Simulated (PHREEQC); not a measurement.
Part of a PHREEQC output (ion-association model, phreeqc.dat) (species under 1e-09 mol/kgw left out):

```
Initial solution 1.

-----------------------------Solution composition------------------------------

	Elements           Molality       Moles

	Cl                1.900e-04   1.900e-04
	K                 4.829e-02   4.829e-02
	P                 4.400e-02   4.400e-02

----------------------------Description of solution----------------------------

                                       pH  =   5.946      Charge balance
                                       pe  =   4.000
    Specific Conductance (µS/cm,  25°C)  = 4498
                        Density (g/cm³)  =   1.00137
                               Volume (L)  =   1.00478
                        Activity of water  =   0.998
                 Ionic strength (mol/kgw)  =   5.207e-02
                       Mass of water (kg)  =   1.000e+00
                 Total alkalinity (eq/kg)  =   4.100e-03
                       Temperature (°C)  =  25.00
                  Electrical balance (eq)  =  -1.435e-10
 Percent error, 100*(Cat-|An|)/(Cat+|An|)  =  -0.00
                               Iterations  =   7
                                  Total H  = 1.110963e+02
                                  Total O  = 5.568222e+01

----------------------------Distribution of species----------------------------

                                               Log       Log       Log    mole V
   Species          Molality    Activity  Molality  Activity     Gamma  cm³/mol

   H+              1.329e-06   1.133e-06    -5.876    -5.946    -0.069      0.00
   OH-             1.103e-08   8.923e-09    -7.957    -8.049    -0.092     -3.87
   H2O             5.551e+01   9.984e-01     1.744    -0.001     0.000     18.07
Cl            1.900e-04
   Cl-             1.900e-04   1.542e-04    -3.721    -3.812    -0.091     18.26
K             4.829e-02
   K+              4.812e-02   3.899e-02    -1.318    -1.409    -0.091      9.17
   KHPO4-          1.662e-04   1.374e-04    -3.779    -3.862    -0.083     38.36
P             4.400e-02
   H2PO4-          3.989e-02   3.296e-02    -1.399    -1.482    -0.083     33.45
   HPO4-2          3.940e-03   1.807e-03    -2.404    -2.743    -0.339      7.45
   KHPO4-          1.662e-04   1.374e-04    -3.779    -3.862    -0.083     38.36
   H3PO4           5.431e-06   5.496e-06    -5.265    -5.260     0.005     47.41
   PO4-3           4.599e-09   7.193e-10    -8.337    -9.143    -0.806    -21.62

------------------------------Saturation indices-------------------------------

  Phase               SI** log IAP   log K(298 K,   1 atm)

  H2(g)           -19.94    -23.04   -3.10  H2
  H2O(g)           -1.50     -0.00    1.50  H2O
  O2(g)           -43.41    -46.30   -2.89  O2
  Sylvite          -6.12     -5.22    0.90  KCl

**For a gas, SI = log10(fugacity). Fugacity = pressure * phi / 1 atm.
  For ideal gases, phi = 1.
```

What share of the P does its main species hold, and what mean charge does dissolved P carry?

H2PO4- holds 91 % of the P; over all its species the charge per P is -1.09.

Precipitation was switched off in this run. Rows of some solids may be left out of the saturation table. The pe isn't typed and stays at its default of 4, so the indices of metals, sulfur and redox gases mean little.
